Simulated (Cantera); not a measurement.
Cantera with NASA thermochemical tables; ideal gases at 1 bar, condensed phases pure. Values are per mole of reaction as written; species without (g) are pure solids or liquids, kept so even where they would boil at 1 bar.

**Question.** Between 300 and 1423 K, where is each reaction favourable under standard conditions?
- 12 CH3(g) + 5 CO2(g) + 6 KOH → 3 K2CO3 + 7 C2H5OH(g)

**Answer.** 
- 12 CH3(g) + 5 CO2(g) + 6 KOH → 3 K2CO3 + 7 C2H5OH(g): ΔG° is -1910 kJ at 300 K and -72 kJ at 1423 K; it stays negative (K > 1). ΔH° is -2333 kJ and ΔS° -1589 J/K at 1423 K.
